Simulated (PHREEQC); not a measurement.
Part of a PHREEQC output (Pitzer model, pitzer.dat) (species under 1e-09 mol/kgw left out):

```
Initial solution 1.

-----------------------------Solution composition------------------------------

	Elements           Molality       Moles

	C(4)              2.112e-05   2.112e-05  Equilibrium with CO2(g)
	K                 1.480e-01   1.480e-01
	S(6)              7.400e-02   7.400e-02

----------------------------Description of solution----------------------------

                                       pH  =   5.802      Charge balance
                                       pe  =   4.000
    Specific Conductance (µS/cm,  20°C)  = 14039
                        Density (g/cm³)  =   1.00852
                               Volume (L)  =   1.00434
                        Activity of water  =   0.997
                 Ionic strength (mol/kgw)  =   2.220e-01
                       Mass of water (kg)  =   1.000e+00
                 Total alkalinity (eq/kg)  =   1.031e-15
                       Total CO2 (mol/kg)  =   2.112e-05
                       Temperature (°C)  =  20.00
                  Electrical balance (eq)  =  -9.015e-11
 Percent error, 100*(Cat-|An|)/(Cat+|An|)  =  -0.00
                               Iterations  =  19
                         Gamma iterations  =   3
                      Osmotic coefficient  =   0.79611
                         Density of water  =   0.99820
                                  Total H  = 1.110124e+02
                                  Total O  = 5.580226e+01

----------------------------Distribution of species----------------------------

                                                    MacInnes  MacInnes
                                MacInnes       Log       Log       Log    mole V
   Species          Molality    Activity  Molality  Activity     Gamma  cm³/mol

   H+              2.507e-06   1.577e-06    -5.601    -5.802    -0.201      0.00
   OH-             5.882e-09   4.327e-09    -8.230    -8.364    -0.133     -3.69
   H2O             5.551e+01   9.968e-01     1.744    -0.001     0.000     18.05
C(4)          2.112e-05
   CO2             1.519e-05   1.559e-05    -4.818    -4.807     0.011     34.19
   HCO3-           5.926e-06   4.190e-06    -5.227    -5.378    -0.151     25.12
K             1.480e-01
   K+              1.480e-01   9.811e-02    -0.830    -1.008    -0.179      9.18
S(6)          7.400e-02
   SO4-2           7.400e-02   1.812e-02    -1.131    -1.742    -0.611     15.98
   HSO4-           3.426e-06   2.372e-06    -5.465    -5.625    -0.160     40.29

------------------------------Saturation indices-------------------------------

  Phase               SI** log IAP   log K(293 K,   1 atm)

  Arcanite         -1.81     -3.76   -1.95  K2SO4
  CO2(g)           -3.40     -4.81   -1.41  CO2	 Pressure   0.0 atm, phi 1.000
  H2O(g)           -1.64     -0.00    1.63  H2O
  Kalicinite       -6.83    -16.77   -9.94  KHCO3
  Misenite        -44.27    -55.07  -10.81  K8H6(SO4)7

**For a gas, SI = log10(fugacity). Fugacity = pressure * phi / 1 atm.
  For ideal gases, phi = 1.
```

**Question.** What share of the C does its main species hold, and what mean charge does dissolved C carry?

**Answer.** CO2 holds 72 % of the C; over all its species the charge per C is -0.28.

No solid was allowed to form. Rows of some solids may be left out of the saturation table. The pe isn't typed and stays at its default of 4, so the indices of metals, sulfur and redox gases mean little.
